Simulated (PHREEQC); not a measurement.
Part of a PHREEQC output (ion-association model, wateq4f.dat) (species under 1e-09 mol/kgw left out):

```
Initial solution 1.

-----------------------------Solution composition------------------------------

	Elements           Molality       Moles

	Cl                5.300e-04   5.300e-04
	Cu(2)             1.500e-02   1.500e-02
	Mg                1.700e-01   1.700e-01
	S(6)              1.850e-01   1.850e-01

----------------------------Description of solution----------------------------

                                       pH  =   3.879      Charge balance
                                       pe  =   4.000
                        Activity of water  =   0.995
                 Ionic strength (mol/kgw)  =   3.214e-01
                       Mass of water (kg)  =   1.000e+00
                 Total alkalinity (eq/kg)  =  -5.300e-04
                       Temperature (°C)  =  25.00
                  Electrical balance (eq)  =  -2.872e-13
 Percent error, 100*(Cat-|An|)/(Cat+|An|)  =  -0.00
                               Iterations  =  16
                                  Total H  = 1.110130e+02
                                  Total O  = 5.624622e+01

----------------------------Distribution of species----------------------------

                                               Log       Log       Log    mole V
   Species          Molality    Activity  Molality  Activity     Gamma  cm³/mol

   H+              1.694e-04   1.321e-04    -3.771    -3.879    -0.108      0.00
   H2O             5.551e+01   9.955e-01     1.744    -0.002     0.000     18.07
Cl            5.300e-04
   Cl-             5.271e-04   3.562e-04    -3.278    -3.448    -0.170     (0)
   CuCl+           2.913e-06   1.989e-06    -5.536    -5.701    -0.166     (0)
Cu(2)         1.500e-02
   CuSO4           7.698e-03   8.290e-03    -2.114    -2.081     0.032     (0)
   Cu+2            7.298e-03   2.075e-03    -2.137    -2.683    -0.546     (0)
   CuCl+           2.913e-06   1.989e-06    -5.536    -5.701    -0.166     (0)
   CuOH+           2.291e-07   1.564e-07    -6.640    -6.806    -0.166     (0)
   Cu2(OH)2+2      3.723e-08   1.070e-08    -7.429    -7.970    -0.541     (0)
   Cu(OH)2         2.287e-09   2.463e-09    -8.641    -8.609     0.032     (0)
Mg            1.700e-01
   MgSO4           9.689e-02   1.043e-01    -1.014    -0.982     0.032     (0)
   Mg+2            7.311e-02   2.274e-02    -1.136    -1.643    -0.507     (0)
S(6)          1.850e-01
   MgSO4           9.689e-02   1.043e-01    -1.014    -0.982     0.032     (0)
   SO4-2           8.005e-02   1.957e-02    -1.097    -1.708    -0.612     (0)
   CuSO4           7.698e-03   8.290e-03    -2.114    -2.081     0.032     (0)
   HSO4-           3.609e-04   2.513e-04    -3.443    -3.600    -0.157     (0)

------------------------------Saturation indices-------------------------------

  Phase               SI** log IAP   log K(298 K,   1 atm)

  Antlerite        -2.54      5.75    8.29  Cu3(OH)4SO4
  Atacamite        -4.52      2.82    7.34  Cu2(OH)3Cl
  Brochantite      -4.52     10.82   15.34  Cu4(OH)6SO4
  Brucite         -10.73      6.11   16.84  Mg(OH)2
  Chalcanthite     -1.76     -4.40   -2.64  CuSO4:5H2O
  Cu(OH)2          -3.57      5.07    8.64  Cu(OH)2
  CuOCuSO4        -10.85      0.68   11.53  CuO:CuSO4
  CuSO4            -7.40     -4.39    3.01  CuSO4
  Epsomite         -1.23     -3.37   -2.14  MgSO4:7H2O
  H2(g)           -15.76    -18.91   -3.15  H2
  H2O(g)           -1.51     -0.00    1.51  H2O
  Langite          -5.97     10.82   16.79  Cu4(OH)6SO4:H2O
  Melanothallite  -13.31     -9.58    3.73  CuCl2
  O2(g)           -51.67    -54.57   -2.89  O2
  Tenorite         -2.55      5.07    7.62  CuO

**For a gas, SI = log10(fugacity). Fugacity = pressure * phi / 1 atm.
  For ideal gases, phi = 1.
```

**Question.** What share of the Mg does its main species hold, and what mean charge does dissolved Mg carry?

**Answer.** MgSO4 holds 57 % of the Mg; over all its species the charge per Mg is 0.86.

Precipitation was switched off in this run. Rows of some solids may be left out of the saturation table. The pe isn't typed and stays at its default of 4, so the indices of metals, sulfur and redox gases mean little.
